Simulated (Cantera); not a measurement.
A closed system holds: 1 mol C₂H₄, 0.035 mol O₂, 5.5 mol N₂, at 0.135 Torr.

Equilibrium computed with Cantera from the NASA thermochemical tables; the gas is ideal and each condensed phase is pure. Candidate condensed phases: C, C₆H₆, C₇H₈, C₈H₁₈, H₂O; 169 gas species. Ions and electrons are included (thermal ionisation). Equilibrium is a limit: real reactors are often held back by kinetics, nucleation or transport. All values below are at 5000 K.

Base state: N 0.571, H 0.247, C 0.121, N₂ 0.0535, O 0.00358, e- 0.00152, C+ 0.00150, CO 0.000741 (mole fractions); condensed: gas only.

What changes in the equilibrium state with this change: pressure from 0.135 Torr to 100 Torr?


| species | before | after |
|---|---|---|
| N₂ | 0.0535 | 0.429 |
| H | 0.247 | 0.341 |
| C | 0.121 | 0.138 |
| N | 0.571 | 0.0595 |
| CN | 0.000272 | 0.0239 |
| HCN | <1e-9 | 8.21e-5 |
| C₃ | <1e-9 | 5.01e-5 |
| HNC | <1e-9 | 3.92e-5 |
| CNC | <1e-9 | 1.12e-5 |
| C₂H | <1e-9 | 1.04e-5 |
